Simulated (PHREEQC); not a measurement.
PHREEQC input (ion-association model, phreeqc.dat):

```
SOLUTION 1
  temp 20
  units mol/kgw
  pH 7 charge
  F 0.1566
  N(-3) 0.0033
  P 0.012
END
```

Output (species under 1e-08 mol/kgw left out):

```
Initial solution 1.

-----------------------------Solution composition------------------------------

	Elements           Molality       Moles

	F                 1.566e-01   1.566e-01
	N(-3)             3.300e-03   3.300e-03
	P                 1.200e-02   1.200e-02

----------------------------Description of solution----------------------------

                                       pH  =   1.882      Charge balance
                                       pe  =   4.000
    Specific Conductance (µS/cm,  20°C)  = 4881
                        Density (g/cm³)  =   1.00022
                               Volume (L)  =   1.00415
                        Activity of water  =   0.997
                 Ionic strength (mol/kgw)  =   1.799e-02
                       Mass of water (kg)  =   1.000e+00
                 Total alkalinity (eq/kg)  =  -1.653e-01
                       Temperature (°C)  =  20.00
                  Electrical balance (eq)  =  -1.463e-12
 Percent error, 100*(Cat-|An|)/(Cat+|An|)  =  -0.00
                               Iterations  =   9
                                  Total H  = 1.112149e+02
                                  Total O  = 5.555422e+01

----------------------------Distribution of species----------------------------

                                               Log       Log       Log    mole V
   Species          Molality    Activity  Molality  Activity     Gamma  cm³/mol

   H+              1.469e-02   1.313e-02    -1.833    -1.882    -0.049      0.00
   H2O             5.551e+01   9.969e-01     1.744    -0.001     0.000     18.05
F             1.566e-01
   HF              1.387e-01   1.393e-01    -0.858    -0.856     0.002     12.26
   F-              8.851e-03   7.730e-03    -2.053    -2.112    -0.059     -1.29
   HF2-            4.518e-03   3.962e-03    -2.345    -2.402    -0.057     21.90
N(-3)         3.300e-03
   NH4+            3.300e-03   2.867e-03    -2.481    -2.543    -0.061     17.88
P             1.200e-02
   H3PO4           7.380e-03   7.411e-03    -2.132    -2.130     0.002     47.12
   H2PO4-          4.620e-03   4.072e-03    -2.335    -2.390    -0.055     33.43
   HPO4-2          3.122e-08   1.871e-08    -7.506    -7.728    -0.222      7.22

------------------------------Saturation indices-------------------------------

  Phase               SI** log IAP   log K(293 K,   1 atm)

  H2(g)           -11.80    -14.89   -3.09  H2
  H2O(g)           -1.63     -0.00    1.63  H2O
  NH3(g)          -11.96    -10.06    1.90  NH3
  O2(g)           -61.39    -64.24   -2.85  O2

**For a gas, SI = log10(fugacity). Fugacity = pressure * phi / 1 atm.
  For ideal gases, phi = 1.
```

This is a speciation only: nothing precipitates in the calculation. Species that the database lacks are ignored. Rows of some solids may be left out of the saturation table. The pe isn't typed and stays at its default of 4, so the indices of metals, sulfur and redox gases mean little. The printed conductance leaves out ions that have no diffusion coefficient in the database.
